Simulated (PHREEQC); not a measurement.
1.1 g of hydrous ferric oxide (600 m²/g; 0.2 weak and 0.005 strong sites per Fe, Dzombak-Morel constants, diffuse double layer) in 1 kg of water with 0.1 mol/kgw of an inert sodium salt and 0.025 mmol/kgw NaAsO2, at 25 °C; the pH is set by adding NaOH or the inert anion's acid. No oxygen is let in. The system is closed to CO2. Precipitation was switched off in this run.

The series has 13 steps of pH, from 4 to 12.

Model: ion-association model, wateq4f.dat, run in PHREEQC.

Question: Near which pH is half of the As sorbed, and on which side is more sorbed?

Answer: Near pH 11.4, with more sorbed at lower pH.

Complexes and solids missing from the database can't appear.
